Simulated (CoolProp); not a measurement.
A single-stage vapour-compression cycle with the fluid: evaporating at 329.15 K (dew point), condensing at 378.15 K (bubble point), superheat 2 K, subcooling 2 K, compressor efficiency 0.65, no pressure losses. The same conditions are run with several fluids, on thermodynamics alone (safety and materials aside).

Values from CoolProp's reference Helmholtz-energy equation of state of each fluid (1,2-dichloroethane: Thol 2015; cyclohexane: Zhou 2014; isopentane: Lemmon 2006; R152A: Outcalt 1996; R245fa: Akasaka 2015).

```tsv
fluid	cooling COP	pressure ratio	discharge temperature (K)	refrigerating effect (kJ/kg)	volumetric capacity (kJ/m³)
1,2-dichloroethane	?	4.84	413.4	277	396
cyclohexane	3.67	4.41	382.4	?	388
isopentane	3.24	3.29	378.2	201	1400
R152A	2.61	?	400.1	130	5570
R245fa	3.11	3.43	?	104	?
```

Problem. Fill in the missing entries.

Solution. 
- 1,2-dichloroethane, cooling COP: 3.89
- cyclohexane, refrigerating effect (kJ/kg): 276
- R152A, pressure ratio: 2.83
- R245fa, discharge temperature (K): 381.0
- R245fa, volumetric capacity (kJ/m³): 2340

The compression ends wet for: isopentane.
